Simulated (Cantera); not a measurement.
**Dilute partial oxidation**

A perfectly stirred reactor is fed with 2.49 % C2H6, 1.91 % O2, 95.6 % N2, at 9.20 bar; it is held at 1475 K, and followed from long to short residence time.

Model: GRI-Mech 3.0 (53 species, 325 reactions), integrated in Cantera. The temperature is held fixed by assumption; the heat of reaction is taken as removed at once.

```csv
τ (s),x C2H6,x O2,x HO2,x OH,x CO2,x N2O,x CH2O
6.9,8.50e-6,2.87e-5,4.99e-9,8.90e-9,0.00279,1.29e-10,2.92e-7
2.2,1.72e-5,7.66e-5,1.52e-8,1.25e-8,0.00298,3.79e-10,8.10e-7
0.68,3.72e-5,0.000177,4.41e-8,1.92e-8,0.00292,1.03e-9,1.99e-6
0.21,7.64e-5,0.000346,1.20e-7,3.23e-8,0.00263,2.41e-9,4.22e-6
0.067,0.000148,0.000606,3.00e-7,5.81e-8,0.00228,4.85e-9,8.20e-6
0.021,0.000285,0.00103,7.23e-7,1.14e-7,0.00190,8.73e-9,1.60e-5
0.0065,0.000560,0.00173,1.69e-6,2.46e-7,0.00153,1.42e-8,3.22e-5
0.0020,0.00114,0.00291,3.90e-6,5.68e-7,0.00119,2.06e-8,6.77e-5
0.00064,0.00230,0.00487,9.02e-6,1.31e-6,0.000866,2.55e-8,0.000143
```
x: mole fraction; the columns are a selection and need not sum to one.
